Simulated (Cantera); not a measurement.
## Thermodynamics of silicon etching in halogen gases, feed Si + HBr

A closed system holds: 1 mol Si, 12 mol HBr, equilibrated at 1377 °C.

Method: chemical equilibrium by Gibbs-energy minimisation in Cantera with the NASA 1993 tables (ideal gas, pure condensed phases). Candidate condensed phases: Br₂, Si; 19 gas species. The tables' values for SiBr₃, SiBr are old estimates; treat these amounts as uncertain. Rates play no part.

| P (Pa) | log p HBr | log p Br | log p H₂ | log p SiBr₂ | log p SiBr₄ | log p H | log p SiBr₃ | log p Si |
|---|---|---|---|---|---|---|---|---|
| 1 | -5.82 | -5.31 | -5.54 | -6.29 | -12.51 | -6.81 | -9.94 | -7.21 |
| 6.80 | -4.70 | -4.59 | -4.76 | -5.35 | -10.11 | -6.42 | -8.27 | -7.72 |
| 46 | -3.67 | -3.92 | -4.03 | -4.48 | -7.91 | -6.06 | -6.73 | -8.19 |
| 320 | -2.70 | -3.31 | -3.31 | -3.62 | -5.84 | -5.70 | -5.27 | -8.54 |
| 2200 | -1.80 | -2.79 | -2.56 | -2.81 | -3.97 | -5.32 | -3.93 | -8.78 |
| 15000 | -0.95 | -2.35 | -1.71 | -2.13 | -2.43 | -4.90 | -2.82 | -8.97 |
| 100000 | -0.13 | -1.99 | -0.81 | -1.69 | -1.25 | -4.45 | -2.00 | -9.26 |
log p: log10 of the partial pressure in bar; nothing condenses.

From 1.00 Pa to 1.00 bar nothing is condensed. The main Si-bearing gas is SiBr₂ at 1.00 Pa and SiBr₄ at 1.00 bar.
